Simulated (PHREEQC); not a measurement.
PHREEQC input (ion-association model, wateq4f.dat):

```
SOLUTION 1
  temp 25
  units mmol/kgw
  pH 7 charge
  S(-2) 1.9
  Na 10.724
  C(4) 8.8
  As(3) 0.024
END
```

Output (species under 1e-08 mol/kgw left out):

```
Initial solution 1.

-----------------------------Solution composition------------------------------

	Elements           Molality       Moles

	As(3)             2.400e-05   2.400e-05
	C(4)              8.800e-03   8.800e-03
	Na                1.072e-02   1.072e-02
	S(-2)             1.900e-03   1.900e-03

----------------------------Description of solution----------------------------

                                       pH  =   8.423      Charge balance
                                       pe  =   4.000
                        Activity of water  =   1.000
                 Ionic strength (mol/kgw)  =   1.081e-02
                       Mass of water (kg)  =   1.000e+00
                 Total alkalinity (eq/kg)  =   1.072e-02
                       Total CO2 (mol/kg)  =   8.800e-03
                       Temperature (°C)  =  25.00
                  Electrical balance (eq)  =  -2.841e-17
 Percent error, 100*(Cat-|An|)/(Cat+|An|)  =  -0.00
                               Iterations  =  10
                                  Total H  = 1.110230e+02
                                  Total O  = 5.553258e+01

----------------------------Distribution of species----------------------------

                                               Log       Log       Log    mole V
   Species          Molality    Activity  Molality  Activity     Gamma  cm³/mol

   OH-             2.956e-06   2.650e-06    -5.529    -5.577    -0.047     (0)
   H2O             5.551e+01   9.996e-01     1.744    -0.000     0.000     18.07
As(3)         2.400e-05
   AsS(OH)(HS)-    2.400e-05   2.162e-05    -4.620    -4.665    -0.045     (0)
C(4)          8.800e-03
   HCO3-           8.530e-03   7.695e-03    -2.069    -2.114    -0.045     (0)
   CO3-2           1.443e-04   9.557e-05    -3.841    -4.020    -0.179     (0)
   CO2             6.518e-05   6.535e-05    -4.186    -4.185     0.001     (0)
   NaHCO3          4.142e-05   4.152e-05    -4.383    -4.382     0.001     (0)
   NaCO3-          1.893e-05   1.708e-05    -4.723    -4.768    -0.045     (0)
Na            1.072e-02
   Na+             1.066e-02   9.595e-03    -1.972    -2.018    -0.046     (0)
   NaHCO3          4.142e-05   4.152e-05    -4.383    -4.382     0.001     (0)
   NaCO3-          1.893e-05   1.708e-05    -4.723    -4.768    -0.045     (0)
S(-2)         1.900e-03
   HS-             1.799e-03   1.613e-03    -2.745    -2.792    -0.047     (0)
   H2S             5.312e-05   5.325e-05    -4.275    -4.274     0.001     (0)
   AsS(OH)(HS)-    2.400e-05   2.162e-05    -4.620    -4.665    -0.045     (0)
   S-2             7.830e-08   5.159e-08    -7.106    -7.287    -0.181     (0)

------------------------------Saturation indices-------------------------------

  Phase               SI** log IAP   log K(298 K,   1 atm)

  Arsenolite      -16.01    -17.39   -1.38  As2O3
  As2S3(am)        -6.14    -51.04  -44.90  As2S3
  As_native       -33.43    -45.96  -12.53  As
  Claudetite      -16.05    -17.39   -1.34  As2O3
  CO2(g)           -2.72     -4.18   -1.47  CO2
  H2(g)           -24.85    -28.00   -3.15  H2
  H2O(g)           -1.51     -0.00    1.51  H2O
  H2S(g)           -3.28     -4.27   -1.00  H2S
  Nahcolite        -3.58     -4.13   -0.55  NaHCO3
  Natron           -6.75     -8.06   -1.31  Na2CO3:10H2O
  O2(g)           -33.50    -36.39   -2.89  O2
  Orpiment         -4.74    -51.04  -46.30  As2S3
  Realgar         -12.39    -32.33  -19.94  AsS
  Sulfur           15.74      0.71  -15.03  S
  Thermonatrite    -8.18     -8.06    0.12  Na2CO3:H2O
  Trona           -11.39    -12.19   -0.80  NaHCO3:Na2CO3:2H2O

**For a gas, SI = log10(fugacity). Fugacity = pressure * phi / 1 atm.
  For ideal gases, phi = 1.
```

This is a speciation only: nothing precipitates in the calculation. The polysulfide entries of wateq4f.dat were taken out for this run. Rows of some solids may be left out of the saturation table. The pe isn't typed and stays at its default of 4, so the indices of metals, sulfur and redox gases mean little.
